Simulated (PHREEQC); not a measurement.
Part of a PHREEQC output (ion-association model, phreeqc.dat) (species under 1e-09 mol/kgw left out):

```
Initial solution 1.

-----------------------------Solution composition------------------------------

	Elements           Molality       Moles

	B                 4.000e-04   4.000e-04
	Fe(2)             5.400e-03   5.400e-03
	S(6)              1.354e-01   1.354e-01
	Zn                1.300e-01   1.300e-01

----------------------------Description of solution----------------------------

                                       pH  =   5.594      Charge balance
                                       pe  =   4.000
    Specific Conductance (µS/cm,  20°C)  = 7901
                        Density (g/cm³)  =   1.01997
                               Volume (L)  =   1.00183
                        Activity of water  =   0.997
                 Ionic strength (mol/kgw)  =   2.698e-01
                       Mass of water (kg)  =   1.000e+00
                 Total alkalinity (eq/kg)  =  -9.422e-15
                       Temperature (°C)  =  20.00
                  Electrical balance (eq)  =   1.288e-10
 Percent error, 100*(Cat-|An|)/(Cat+|An|)  =   0.00
                               Iterations  =   7
                                  Total H  = 1.110136e+02
                                  Total O  = 5.604902e+01

----------------------------Distribution of species----------------------------

                                               Log       Log       Log    mole V
   Species          Molality    Activity  Molality  Activity     Gamma  cm³/mol

   H+              3.231e-06   2.544e-06    -5.491    -5.594    -0.104      0.00
   OH-             3.918e-09   2.682e-09    -8.407    -8.572    -0.165     -3.60
   H2O             5.551e+01   9.969e-01     1.744    -0.001     0.000     18.05
B             4.000e-04
   H3BO3           3.999e-04   4.255e-04    -3.398    -3.371     0.027     38.83
   H2BO3-          1.188e-07   8.771e-08    -6.925    -7.057    -0.132     (0)
Fe(2)         5.400e-03
   Fe+2            3.388e-03   1.024e-03    -2.470    -2.990    -0.520    -21.49
   FeSO4           2.012e-03   2.141e-03    -2.696    -2.669     0.027     24.60
   FeOH+           1.202e-07   8.672e-08    -6.920    -7.062    -0.142     (0)
   FeHSO4+         4.784e-08   3.531e-08    -7.320    -7.452    -0.132     (0)
S(6)          1.354e-01
   SO4-2           4.889e-02   1.291e-02    -1.311    -1.889    -0.578     15.56
   ZnSO4           4.739e-02   5.043e-02    -1.324    -1.297     0.027     22.58
   Zn(SO4)2-2      1.855e-02   5.502e-03    -1.732    -2.260    -0.528    -13.58
   FeSO4           2.012e-03   2.141e-03    -2.696    -2.669     0.027     24.60
   HSO4-           3.888e-06   2.869e-06    -5.410    -5.542    -0.132     40.33
   FeHSO4+         4.784e-08   3.531e-08    -7.320    -7.452    -0.132     (0)
Zn            1.300e-01
   Zn+2            6.405e-02   1.733e-02    -1.193    -1.761    -0.568    -24.10
   ZnSO4           4.739e-02   5.043e-02    -1.324    -1.297     0.027     22.58
   Zn(SO4)2-2      1.855e-02   5.502e-03    -1.732    -2.260    -0.528    -13.58
   ZnOH+           6.861e-06   5.063e-06    -5.164    -5.296    -0.132     (0)
   Zn(OH)2         3.148e-08   3.350e-08    -7.502    -7.475     0.027     (0)

------------------------------Saturation indices-------------------------------

  Phase               SI** log IAP   log K(293 K,   1 atm)

  H2(g)           -19.23    -22.32   -3.09  H2
  H2O(g)           -1.63     -0.00    1.63  H2O
  Melanterite      -2.62     -4.89   -2.27  FeSO4:7H2O
  O2(g)           -46.54    -49.39   -2.85  O2
  Zn(OH)2(e)       -2.08      9.42   11.50  Zn(OH)2

**For a gas, SI = log10(fugacity). Fugacity = pressure * phi / 1 atm.
  For ideal gases, phi = 1.
```

What share of the S does its main species hold, and what mean charge does dissolved S carry?

SO4-2 holds 36 % of the S; over all its species the charge per S is -1.00.

This is a speciation only: nothing precipitates in the calculation. Complexes and solids missing from the database can't appear. Rows of some solids may be left out of the saturation table. The pe isn't typed and stays at its default of 4, so the indices of metals, sulfur and redox gases mean little. The printed conductance leaves out ions that have no diffusion coefficient in the database.
